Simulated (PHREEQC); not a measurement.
PHREEQC input (ion-association model, phreeqc.dat):

```
SOLUTION 1
  temp 55
  units mol/kgw
  pH 7 charge
  F 0.018088
  N(-3) 4.4e-05
END
```

Output (species under 1e-10 mol/kgw left out):

```
Initial solution 1.

-----------------------------Solution composition------------------------------

	Elements           Molality       Moles

	F                 1.809e-02   1.809e-02
	N(-3)             4.400e-05   4.400e-05

----------------------------Description of solution----------------------------

                                       pH  =   2.608      Charge balance
                                       pe  =   4.000
    Specific Conductance (µS/cm,  55°C)  = 1781
                        Density (g/cm³)  =   0.98584
                               Volume (L)  =   1.01473
                        Activity of water  =   1.000
                 Ionic strength (mol/kgw)  =   2.649e-03
                       Mass of water (kg)  =   1.000e+00
                 Total alkalinity (eq/kg)  =  -1.804e-02
                       Temperature (°C)  =  55.00
                  Electrical balance (eq)  =  -3.299e-16
 Percent error, 100*(Cat-|An|)/(Cat+|An|)  =  -0.00
                               Iterations  =   8
                                  Total H  = 1.110307e+02
                                  Total O  = 5.550622e+01

----------------------------Distribution of species----------------------------

                                               Log       Log       Log    mole V
   Species          Molality    Activity  Molality  Activity     Gamma  cm³/mol

   H+              2.605e-03   2.464e-03    -2.584    -2.608    -0.024      0.00
   H2O             5.551e+01   9.997e-01     1.744    -0.000     0.000     18.28
F             1.809e-02
   HF              1.527e-02   1.528e-02    -1.816    -1.816     0.000     13.45
   F-              2.483e-03   2.337e-03    -2.605    -2.631    -0.026     -1.62
   HF2-            1.660e-04   1.563e-04    -3.780    -3.806    -0.026     22.65
N(-3)         4.400e-05
   NH4+            4.400e-05   4.138e-05    -4.357    -4.383    -0.027     18.29

------------------------------Saturation indices-------------------------------

  Phase               SI** log IAP   log K(328 K,   1 atm)

  H2(g)           -13.35    -16.48   -3.14  H2
  H2O(g)           -0.81     -0.00    0.81  H2O
  NH3(g)          -11.42    -10.19    1.24  NH3
  O2(g)           -47.57    -50.61   -3.05  O2

**For a gas, SI = log10(fugacity). Fugacity = pressure * phi / 1 atm.
  For ideal gases, phi = 1.
```

This is a speciation only: nothing precipitates in the calculation. Constants without temperature data keep their 25 °C values here. Rows of some solids may be left out of the saturation table. The pe isn't typed and stays at its default of 4, so the indices of metals, sulfur and redox gases mean little. The printed conductance leaves out ions that have no diffusion coefficient in the database. Solids whose constants lack an enthalpy keep their 25 °C log K in the table.
